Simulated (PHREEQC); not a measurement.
PHREEQC input (ion-association model, phreeqc.dat):

```
SOLUTION 1
  temp 25
  units mmol/kgw
  pH 7 charge
  S(6) 10
  Na 10
  N(-3) 16
  Cl 2.1
  K 2.1
END
```

Output (species under 1e-10 mol/kgw left out):

```
Initial solution 1.

-----------------------------Solution composition------------------------------

	Elements           Molality       Moles

	Cl                2.100e-03   2.100e-03
	K                 2.100e-03   2.100e-03
	N(-3)             1.600e-02   1.600e-02
	Na                1.000e-02   1.000e-02
	S(6)              1.000e-02   1.000e-02

----------------------------Description of solution----------------------------

                                       pH  =   9.127      Charge balance
                                       pe  =   4.000
    Specific Conductance (µS/cm,  25°C)  = 2516
                        Density (g/cm³)  =   0.99814
                               Volume (L)  =   1.00349
                        Activity of water  =   0.999
                 Ionic strength (mol/kgw)  =   3.036e-02
                       Mass of water (kg)  =   1.000e+00
                 Total alkalinity (eq/kg)  =   6.000e-03
                       Temperature (°C)  =  25.00
                  Electrical balance (eq)  =   6.939e-18
 Percent error, 100*(Cat-|An|)/(Cat+|An|)  =   0.00
                               Iterations  =   7
                                  Total H  = 1.110705e+02
                                  Total O  = 5.554623e+01

----------------------------Distribution of species----------------------------

                                               Log       Log       Log    mole V
   Species          Molality    Activity  Molality  Activity     Gamma  cm³/mol

   OH-             1.607e-05   1.355e-05    -4.794    -4.868    -0.074     -3.94
   H+              8.543e-10   7.464e-10    -9.068    -9.127    -0.059      0.00
   H2O             5.551e+01   9.993e-01     1.744    -0.000     0.000     18.07
Cl            2.100e-03
   Cl-             2.100e-03   1.775e-03    -2.678    -2.751    -0.073     18.21
K             2.100e-03
   K+              2.032e-03   1.715e-03    -2.692    -2.766    -0.074      9.13
   KSO4-           6.784e-05   5.802e-05    -4.169    -4.236    -0.068     34.24
N(-3)         1.600e-02
   NH4+            9.440e-03   7.893e-03    -2.025    -2.103    -0.078     18.08
   NH3             5.984e-03   6.026e-03    -2.223    -2.220     0.003     24.42
   NH4SO4-         5.764e-04   4.894e-04    -3.239    -3.310    -0.071     37.82
Na            1.000e-02
   Na+             9.765e-03   8.320e-03    -2.010    -2.080    -0.070     -1.28
   NaSO4-          2.347e-04   2.007e-04    -3.630    -3.697    -0.068     14.99
S(6)          1.000e-02
   SO4-2           9.121e-03   4.814e-03    -2.040    -2.318    -0.278     15.05
   NH4SO4-         5.764e-04   4.894e-04    -3.239    -3.310    -0.071     37.82
   NaSO4-          2.347e-04   2.007e-04    -3.630    -3.697    -0.068     14.99
   KSO4-           6.784e-05   5.802e-05    -4.169    -4.236    -0.068     34.24
   HSO4-           4.114e-10   3.493e-10    -9.386    -9.457    -0.071     40.41

------------------------------Saturation indices-------------------------------

  Phase               SI** log IAP   log K(298 K,   1 atm)

  H2(g)           -26.30    -29.40   -3.10  H2
  H2O(g)           -1.50     -0.00    1.50  H2O
  Halite           -6.40     -4.83    1.57  NaCl
  NH3(g)           -4.02     -2.22    1.80  NH3
  O2(g)           -30.68    -33.57   -2.89  O2
  Sylvite          -6.42     -5.52    0.90  KCl

**For a gas, SI = log10(fugacity). Fugacity = pressure * phi / 1 atm.
  For ideal gases, phi = 1.
```

This is a speciation only: nothing precipitates in the calculation. Rows of some solids may be left out of the saturation table. The pe isn't typed and stays at its default of 4, so the indices of metals, sulfur and redox gases mean little.
